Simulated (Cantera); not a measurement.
Dilute partial oxidation

An isothermal, constant-pressure homogeneous reactor starts with 0.769 % C2H6, 1.95 % O2, 97.3 % N2, at 1598 K and 2.50 bar.

Model: GRI-Mech 3.0 (53 species, 325 reactions), integrated in Cantera. The temperature is held fixed by assumption; the heat of reaction is taken as removed at once.

| t (s) | x C2H6 | x O2 | x NO | x CO | x CH4 |
|---|---|---|---|---|---|
| 1.00e-6 | 0.00765 | 0.0195 | <1e-12 | 8.39e-10 | 4.08e-7 |
| 6.88e-6 | 0.00736 | 0.0194 | 1.23e-11 | 1.45e-6 | 1.94e-5 |
| 4.73e-5 | 0.00137 | 0.0165 | 5.10e-8 | 0.00167 | 0.000732 |
| 0.000325 | <1e-12 | 0.000244 | 1.68e-5 | 0.00886 | 1.15e-12 |
| 0.00224 | <1e-12 | 2.98e-6 | 1.79e-5 | 0.00818 | <1e-12 |
| 0.0154 | <1e-12 | 4.52e-8 | 1.62e-5 | 0.00824 | 1.13e-12 |
| 0.106 | <1e-12 | 8.36e-10 | 1.31e-5 | 0.00825 | 2.30e-12 |
| 0.727 | <1e-12 | 1.52e-10 | 8.25e-6 | 0.00825 | 3.77e-12 |
| 5.00 | <1e-12 | 1.10e-10 | 3.76e-6 | 0.00825 | 5.52e-12 |
x: mole fraction; the columns are a selection and need not sum to one.

Equilibrium at this temperature and pressure: C2H6 <1e-12, O2 1.08e-10, NO 4.84e-8, CO 0.00825, CH4 1.22e-12 (gas phase only).
